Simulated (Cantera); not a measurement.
Mixture: C2H4 : O2 : N2 = 1 : 1.88 : 7.05 (molar parts), equivalence ratio 1.6, at 101000 Pa, adiabatic and at constant volume. Ignition delay is the time to a rise of 400 K.

Cantera simulation using GRI-Mech 3.0 (53 species, 325 reactions); the numbers are that mechanism's predictions, not measurements. GRI-Mech 3.0 was tuned for natural gas; its chemistry of ethylene as a main component is partial and can be far from experiment. Where the delays flatten at high temperature, the 400 K rule measures the pace of heat release, not the induction time.

**Question.** Predict: delay at 1473 K; delay at 1548 K; delay at 1623 K; delay at 1698 K; delay at 1773 K; apparent activation energy between 1623 and 1773 K.

**Answer.** 
| Property | Result |
|---|---|
| delay at 1473 K | 30.0 µs |
| delay at 1548 K | 21.6 µs |
| delay at 1623 K | 16.4 µs |
| delay at 1698 K | 12.9 µs |
| delay at 1773 K | 10.5 µs |
| apparent activation energy between 1623 and 1773 K | 72 kJ/mol |
